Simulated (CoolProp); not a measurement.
A single-stage vapour-compression cycle with the fluid: evaporating at 298.15 K (dew point), condensing at 345.15 K (bubble point), superheat 8 K, subcooling 0 K, compressor efficiency 0.6, no pressure losses. The same conditions are run with several fluids, on thermodynamics alone (safety and materials aside).

The numbers come from the reference Helmholtz-energy equation of state of each fluid (1-butene: Lemmon 2005; vinyl chloride: Thol 2022; cyclopropane: Polt 1992; sulfur dioxide: Gao 2016; R236FA: Pan 2012; diethyl ether: Thol 2014) in CoolProp. The equations of Platzer and Polt are older, rougher fits.

### Question
Rank 1-butene, vinyl chloride, cyclopropane, sulfur dioxide, R236FA, diethyl ether by cooling COP, highest first.

### Answer
vinyl chloride (3.15), sulfur dioxide (3.12), diethyl ether (3.09), 1-butene (3.00), cyclopropane (2.96), R236FA (2.73)

```json
[
 {"fluid": "1-butene", "pressure ratio": "3.38", "discharge temperature (K)": "367.0", "refrigerating effect (kJ/kg)": "258", "volumetric capacity (kJ/m³)": "1840"},
 {"fluid": "vinyl chloride", "pressure ratio": "3.31", "discharge temperature (K)": "399.2", "refrigerating effect (kJ/kg)": "255", "volumetric capacity (kJ/m³)": "2650"},
 {"fluid": "cyclopropane", "pressure ratio": "2.98", "discharge temperature (K)": "382.8", "refrigerating effect (kJ/kg)": "299", "volumetric capacity (kJ/m³)": "4060"},
 {"fluid": "sulfur dioxide", "pressure ratio": "3.80", "discharge temperature (K)": "451.6", "refrigerating effect (kJ/kg)": "294", "volumetric capacity (kJ/m³)": "3100"},
 {"fluid": "R236FA", "pressure ratio": "3.79", "discharge temperature (K)": "355.5", "refrigerating effect (kJ/kg)": "91.1", "volumetric capacity (kJ/m³)": "1610"},
 {"fluid": "diethyl ether", "pressure ratio": "4.55", "discharge temperature (K)": "360.2", "refrigerating effect (kJ/kg)": "266", "volumetric capacity (kJ/m³)": "572"}
]
```
